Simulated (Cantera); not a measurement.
# Thermodynamics of silicon carbide growth, feed CH3SiCl3 + H2

Feed: 1 mol CH3SiCl3, a varied amount of H2, at 3.30 mbar.

These are equilibrium values from Cantera (NASA tables, ideal gas, pure condensed phases), not measurements of a reactor. Candidate condensed phases: C, C6H6, C7H8, C8H18, Si, SiC; 109 gas species. The feed counts by its element totals alone. The tables' values for SiCl3 are old estimates. Equilibrium is a limit: real reactors are often held back by kinetics, nucleation or transport.

Stable condensed phases:

```
T in K \ n(H2) in mol
          170  430  690  950 1200 1500 1700 2000
   2248     A    A    A    A    A    A    A    A
   2223     A    A    A    A    A    A    A    A
   2198     A    A    A    A    A    A    A    A
   2173     B    A    A    A    A    A    A    A
   2148     B    A    A    A    A    A    A    A
   2123     C    A    A    A    A    A    A    A
   2098     C    A    A    A    A    A    A    A
   2073     D    A    A    A    A    A    A    A
   2048     D    D    A    A    A    A    A    A
   2023     D    D    D    A    A    A    A    A
   1998     D    D    D    D    A    A    A    A
```

A: gas only; B: C; C: C + SiC; D: SiC.
